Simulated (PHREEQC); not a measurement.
PHREEQC input (ion-association model, phreeqc.dat):

```
SOLUTION 1
  temp 30
  units mol/kgw
  pH 7 charge
  F 0.917926
  N(-3) 0.0075
  Si 7.1e-05
  C(4) 0.024
END
```

Output:

```
Initial solution 1.

-----------------------------Solution composition------------------------------

	Elements           Molality       Moles

	C(4)              2.400e-02   2.400e-02
	F                 9.179e-01   9.179e-01
	N(-3)             7.500e-03   7.500e-03
	Si                7.100e-05   7.100e-05

----------------------------Description of solution----------------------------

                                       pH  =   1.353      Charge balance
                                       pe  =   4.000
    Specific Conductance (µS/cm,  30°C)  = 18914
                        Density (g/cm³)  =   1.00282
                               Volume (L)  =   1.01668
                        Activity of water  =   0.984
                 Ionic strength (mol/kgw)  =   6.008e-02
                       Mass of water (kg)  =   1.000e+00
                 Total alkalinity (eq/kg)  =  -9.104e-01
                       Total CO2 (mol/kg)  =   2.400e-02
                       Temperature (°C)  =  30.00
                  Electrical balance (eq)  =  -2.690e-10
 Percent error, 100*(Cat-|An|)/(Cat+|An|)  =  -0.00
                               Iterations  =  11
                                  Total H  = 1.119526e+02
                                  Total O  = 5.555422e+01

----------------------------Distribution of species----------------------------

                                               Log       Log       Log    mole V
   Species          Molality    Activity  Molality  Activity     Gamma  cm³/mol

   H+              5.251e-02   4.438e-02    -1.280    -1.353    -0.073      0.00
   OH-             4.081e-13   3.254e-13   -12.389   -12.488    -0.098     -3.67
   H2O             5.551e+01   9.838e-01     1.744    -0.007     0.000     18.09
C(4)          2.400e-02
   CO2             2.397e-02   2.431e-02    -1.620    -1.614     0.006     34.68
   (CO2)2          1.256e-05   1.273e-05    -4.901    -4.895     0.006     69.35
   HCO3-           3.099e-07   2.531e-07    -6.509    -6.597    -0.088     25.35
   CO3-2           6.601e-16   2.940e-16   -15.180   -15.532    -0.351     -4.13
F             9.179e-01
   HF              8.119e-01   8.232e-01    -0.090    -0.084     0.006     12.71
   HF2-            4.570e-02   3.697e-02    -1.340    -1.432    -0.092     22.47
   F-              1.416e-02   1.129e-02    -1.849    -1.947    -0.098     -1.08
   SiF6-2          7.100e-05   3.104e-05    -4.149    -4.508    -0.359     43.67
H(0)          2.619e-14
   H2              1.309e-14   1.328e-14   -13.883   -13.877     0.006     28.60
N(-3)         7.500e-03
   NH4+            7.500e-03   5.890e-03    -2.125    -2.230    -0.105     18.26
   NH3             1.056e-10   1.070e-10    -9.977    -9.971     0.006     24.59
O(0)          0.000e+00
   O2              0.000e+00   0.000e+00   -63.059   -63.053     0.006     30.77
Si            7.100e-05
   SiF6-2          7.100e-05   3.104e-05    -4.149    -4.508    -0.359     43.67
   H4SiO4          3.699e-18   3.751e-18   -17.432   -17.426     0.006     51.69
   H3SiO4-         1.837e-26   1.475e-26   -25.736   -25.831    -0.095     28.28
   H2SiO4-2        6.963e-38   3.101e-38   -37.157   -37.508    -0.351     (0)

------------------------------Saturation indices-------------------------------

  Phase               SI** log IAP   log K(303 K,   1 atm)

  Chalcedony      -13.92    -17.41   -3.49  SiO2
  CO2(g)           -0.09     -1.61   -1.52  CO2
  H2(g)           -10.77    -13.88   -3.11  H2
  H2O(g)           -1.38     -0.01    1.38  H2O
  NH3(g)          -11.66     -9.97    1.69  NH3
  O2(g)           -60.13    -63.05   -2.93  O2
  Quartz          -13.50    -17.41   -3.91  SiO2
  SiO2(a)         -14.74    -17.41   -2.67  SiO2

**For a gas, SI = log10(fugacity). Fugacity = pressure * phi / 1 atm.
  For ideal gases, phi = 1.
```

No solid was allowed to form. Complexes and solids missing from the database can't appear. SiF6-2 is the database's only silicon fluoride. Rows of some solids may be left out of the saturation table. The pe isn't typed and stays at its default of 4, so the indices of metals, sulfur and redox gases mean little. The printed conductance leaves out ions that have no diffusion coefficient in the database.
